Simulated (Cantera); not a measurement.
Cantera with NASA thermochemical tables; ideal gases at 1 bar, condensed phases pure. Values are per mole of reaction as written; species without (g) are pure solids or liquids, kept so even where they would boil at 1 bar.

Task: Between 1350 and 1600 K, where is each reaction favourable under standard conditions?
- 2 B + 2 NF₃(g) + 3 H₂(g) → 6 HF(g) + 2 BN
- 2 BF₃(g) + 2 NH₃(g) → N₂(g) + 6 HF(g) + 2 B

Result: 
- 2 B + 2 NF₃(g) + 3 H₂(g) → 6 HF(g) + 2 BN: ΔG° is -2051 kJ at 1350 K and -2078 kJ at 1600 K; it stays negative (K > 1). ΔH° is -1910 kJ and ΔS° 105 J/K at 1600 K.
- 2 BF₃(g) + 2 NH₃(g) → N₂(g) + 6 HF(g) + 2 B: ΔG° is 224 kJ at 1350 K and 128 kJ at 1600 K; it stays positive (K < 1). ΔH° is 740 kJ and ΔS° 383 J/K at 1600 K.
